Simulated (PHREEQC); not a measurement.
NaOH is added in steps, without added water, to 1 kg of water holding 4.5 mmol/kgw HF, 14 mmol/kgw KF and 0.0024 mmol/kgw H4SiO4, at 47 °C. O2 is buffered at 0.21 atm. No CO2 enters from the air. Only these solids could form: Chalcedony.

Base run: PHREEQC, ion-association model, wateq4f.dat. Each further column changes one thing. The table gives pH.

| NaOH added (mol) | base | temperature from 47 to 40 °C | diluted 10-fold with water | 0.00015 mol/kgw H3PO4 added | no solid may form |
|---|---|---|---|---|---|
| 0 | 3.83 | 3.78 | 3.98 | 3.82 | 3.83 |
| 0.00061 | 3.92 | 3.86 | 9.53 | 3.89 | 3.92 |
| 0.000915 | 3.96 | 3.90 | 10.00 | 3.94 | 3.96 |
| 0.001525 | 4.06 | 4.00 | 10.36 | 4.03 | 4.06 |
| 0.002135 | 4.17 | 4.12 | 10.55 | 4.14 | 4.17 |
| 0.00244 | 4.24 | 4.19 | 10.62 | 4.21 | 4.24 |
| 0.00305 | 4.41 | 4.35 | 10.73 | 4.36 | 4.41 |
| 0.00366 | 4.66 | 4.61 | 10.82 | 4.59 | 4.66 |
| 0.003965 | 4.86 | 4.81 | 10.86 | 4.75 | 4.86 |
| 0.004575 | 9.16 | 9.35 | 10.93 | 5.69 | 9.16 |
| 0.005185 | 10.12 | 10.32 | 10.99 | 9.87 | 10.12 |
| 0.00549 | 10.28 | 10.48 | 11.02 | 10.12 | 10.28 |
| 0.0061 | 10.49 | 10.68 | 11.06 | 10.40 | 10.49 |

At this temperature some constants are extrapolated from 25 °C, and those without enthalpy data are left unchanged. SiF6-2 is the database's only silicon fluoride. H3PO4, which wateq4f.dat lacks, is added to it with the constant of phreeqc.dat.
